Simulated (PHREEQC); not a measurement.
Model water analysis in mg/L, 20 °C, pH 2.23, pe 10.5:

```json
[
 {"constituent": "Na", "mg/L": "210"},
 {"constituent": "K", "mg/L": "21.2"},
 {"constituent": "Ca", "mg/L": "171"},
 {"constituent": "Mg", "mg/L": "4.02"},
 {"constituent": "Cl", "mg/L": "230"},
 {"constituent": "S(6) as SO4", "mg/L": "1140"},
 {"constituent": "Al", "mg/L": "0.153"}
]
```

Valence states are taken as typed.

Equilibrium calculation in PHREEQC: ion-association model, phreeqc.dat.

Give the saturation index SI = log(IAP/K) of Halite (NaCl), Gypsum (CaSO4:2H2O), before anything precipitates. Which could form?

Halite -5.95; Gypsum -0.60. All of them are undersaturated. (pH 2.23.)

A positive SI says that a solid can form, not how fast.
